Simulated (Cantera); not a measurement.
Predominance diagram of Mg at 702 °C against the partial pressures of O₂ and Cl₂ (log10, bar). Source: NASA polynomial tables (part measured, part estimated), evaluated in Cantera. Candidates: Mg(l), MgCl₂(s), MgO(s). Only these pure phases compete in this equilibrium. Not in the tables: oxide halides.

Which phase is stable at these pairs, and which metal-bearing vapour leads over it? (-9.5, -7.1); (-23.6, 0); (-2.4, -2.4); (-10.6, -4.8); (-1.2, -7.1); (-7.1, -11.9); (-15.4, -9.5)


| log p(O₂) | log p(Cl₂) | phase | chief vapour | log p (bar) |
|---|---|---|---|---|
| -9.5 | -7.1 | MgO(s) | MgCl₂ | -6.9 |
| -23.6 | 0 | MgCl₂(s) | MgCl₂ | -4.0 |
| -2.4 | -2.4 | MgO(s) | MgCl₂ | -5.7 |
| -10.6 | -4.8 | MgO(s) | MgCl₂ | -4.0 |
| -1.2 | -7.1 | MgO(s) | MgCl₂ | -11.0 |
| -7.1 | -11.9 | MgO(s) | MgCl₂ | -12.9 |
| -15.4 | -9.5 | MgO(s) | MgCl₂ | -6.3 |
